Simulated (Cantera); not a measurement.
Standard-state values (1 bar) from the NASA 1993 polynomials, evaluated with Cantera. Values are per mole of reaction as written; species without (g) are pure solids or liquids, kept so even where they would boil at 1 bar. FeS: taken at fixed stoichiometry.

Between 375 and 975 K, where is each reaction favourable under standard conditions?
- S2(g) + 2 FeS = 2 FeS2
- FeS = S + Fe


- S2(g) + 2 FeS = 2 FeS2: ΔG° is -177 kJ at 375 K and -13 kJ at 975 K; it stays negative (K > 1). ΔH° is -283 kJ and ΔS° -277 J/K at 975 K.
- FeS = S + Fe: ΔG° is 102 kJ at 375 K and 104 kJ at 975 K; it stays positive (K < 1). ΔH° is 104 kJ and ΔS° -1 J/K at 975 K.
